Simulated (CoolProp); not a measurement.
The fluid at 293.15 K and 2.6 MPa is throttled through a valve to 0.607 MPa with no heat exchange. The same conditions are run with several fluids, on thermodynamics alone (safety and materials aside).

Model: reference Helmholtz-energy equation of state of each fluid (CHF3 (R23): Penoncello 2003; oxygen: Schmidt 1985; ethylene: Smukala 2000; nitrogen: Span 2000; methane: Setzmann 1991), in CoolProp.

### Question
Rank CHF3 (R23), oxygen, ethylene, nitrogen, methane by temperature change (K), highest first.

### Answer
nitrogen (-4.3), oxygen (-5.5), methane (-9.1), ethylene (-24.9), CHF3 (R23) (-33.1)

| fluid | final density (kg/m³) |
|---|---|
| CHF3 (R23) | 21.3 |
| oxygen | 8.16 |
| ethylene | 8.03 |
| nitrogen | 7.09 |
| methane | 4.18 |
